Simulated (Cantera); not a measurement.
Standard-state values (1 bar) from the NASA 1993 polynomials, evaluated with Cantera. Values are per mole of reaction as written; species without (g) are pure solids or liquids, kept so even where they would boil at 1 bar.

O(g) + Hg ⇌ HgO

| T (K) | ΔH° (kJ) | ΔS° (J/K) | ΔG° (kJ) | log10 K |
|---|---|---|---|---|
| 573 | -339.8 | -166.9 | -244.2 | 22.26 |
| 598 | -339.7 | -166.6 | -240.0 | 20.97 |
| 623 | … | … | … | … |
| 648 | -339.4 | -166.1 | -231.7 | 18.68 |
| 673 | -339.2 | -165.9 | -227.6 | 17.66 |
| 698 | … | … | … | … |
| 723 | -338.8 | -165.3 | -219.3 | 15.84 |
| 748 | -338.6 | -165.0 | -215.2 | 15.02 |
| 773 | -338.4 | -164.7 | -211.0 | 14.26 |
| 798 | -338.2 | -164.5 | -206.9 | 13.54 |

What belongs in the gaps?


- 623, ΔH° (kJ): -339.5
- 623, ΔS° (J/K): -166.4
- 623, ΔG° (kJ): -235.9
- 623, log10 K: 19.78
- 698, ΔH° (kJ): -339.0
- 698, ΔS° (J/K): -165.6
- 698, ΔG° (kJ): -223.4
- 698, log10 K: 16.72
